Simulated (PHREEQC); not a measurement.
**Leach liquor: an equilibrium model**

Dissolve 1.7 mmol/kgw H2SO4, 12 mmol/kgw FeSO4 and 40 mmol/kgw MgSO4 at 20 °C. Closed to the air; pH follows from the charge balance.

The numbers come from PHREEQC with the ion-association model, wateq4f.dat.

Task: Give the saturation index SI = log(IAP/K) of Melanterite (FeSO4:7H2O), Epsomite (MgSO4:7H2O), before anything precipitates. Which could form?

Result: Melanterite -2.27; Epsomite -1.88. All of them are undersaturated. (pH 2.86.)
